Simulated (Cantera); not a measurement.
A Cantera script and its output.

```python
import numpy as np
import cantera as ct

gas = ct.Solution("gri30.yaml")
gas.TPX = 700, 11000, {'C2H4': 1, 'O2': 3.06, 'N2': 12.6}
flame = ct.FreeFlame(gas, width=0.19)
flame.set_refine_criteria(ratio=3, slope=0.08, curve=0.16)
flame.transport_model = "mixture-averaged"
flame.solve(loglevel=0, auto=True)
z, T = flame.grid, flame.T
thick = (T[-1] - T[0]) / np.gradient(T, z).max()
show = ['C2H4', 'O2', 'H2O2', 'CH3', 'C2H2', 'CH2CO']
print(f"laminar burning velocity  {flame.velocity[0] * 100:.3f} cm/s")
print(f"burnt temperature         {T[-1]:.1f} K")
print(f"thermal thickness         {thick * 1e3:.4f} mm")
print(f"grid points               {len(z)}")
z0 = z[flame.heat_release_rate.argmax()]
print(f"{'z/mm':>9s}{'T/K':>9s}{'u/(m/s)':>9s}" + "".join(f"{s:>11s}" for s in show))
rows = []
for k in (-3, -2, -1.5, -1, -0.5, -0.25, 0, 0.25, 0.5, 1, 2, 4, 8):
    zz = z0 + k * thick
    rows.append([k * thick, np.interp(zz, z, T), np.interp(zz, z, flame.velocity),
                 *(np.interp(zz, z, flame.X[gas.species_index(s)]) for s in show)])
    print(f"{rows[-1][0] * 1e3:9.3f}{rows[-1][1]:9.1f}{rows[-1][2]:9.3f}" + "".join(f"{x:11.3e}" for x in rows[-1][3:]))
```

It prints:

```
laminar burning velocity  374.632 cm/s
burnt temperature         2367.8 K
thermal thickness         2.1405 mm
grid points               181
     z/mm      T/K  u/(m/s)       C2H4         O2       H2O2        CH3       C2H2      CH2CO
   -6.422    700.0    3.747  6.002e-02  1.837e-01  1.868e-09  1.041e-08  7.593e-10  2.542e-10
   -4.281    700.1    3.749  5.999e-02  1.836e-01  3.835e-08  1.805e-07  1.852e-08  7.720e-09
   -3.211    700.5    3.754  5.993e-02  1.834e-01  3.383e-07  1.252e-06  1.909e-07  1.052e-07
   -2.141    707.3    3.800  5.957e-02  1.823e-01  4.122e-06  1.343e-05  3.695e-06  3.571e-06
   -1.070    891.9    4.861  5.166e-02  1.658e-01  3.906e-05  3.724e-04  2.716e-04  4.720e-04
   -0.535   1244.8    6.915  3.274e-02  1.320e-01  4.158e-05  9.335e-04  1.469e-03  2.367e-03
    0.000   1632.9    9.252  9.737e-03  9.005e-02  2.769e-06  1.024e-03  2.681e-03  2.717e-03
    0.535   1850.8   10.586  9.819e-04  6.064e-02  2.044e-07  2.922e-04  8.702e-04  8.571e-04
    1.070   1906.4   10.920  3.759e-05  4.667e-02  4.966e-08  2.583e-05  5.954e-05  1.054e-04
    2.141   1927.6   11.009  2.614e-08  3.746e-02  3.945e-08  9.355e-08  6.632e-08  5.300e-07
    4.281   1946.6   11.074  1.007e-12  3.297e-02  3.722e-08  2.611e-11  3.723e-12  1.499e-10
    8.562   1965.5   11.156  1.405e-18  3.121e-02  3.471e-08  3.967e-16  9.404e-18  1.663e-15
   17.124   1991.9   11.282  9.578e-24  3.055e-02  3.150e-08  1.003e-16  3.390e-22  7.412e-20
```

Computed with Cantera and GRI-Mech 3.0 (53 species, 325 reactions). GRI-Mech 3.0 was tuned for natural gas; its chemistry of ethylene as a main component is partial and can be far from experiment. Burning velocities carry a grid error of a few per cent, more on coarse grids.
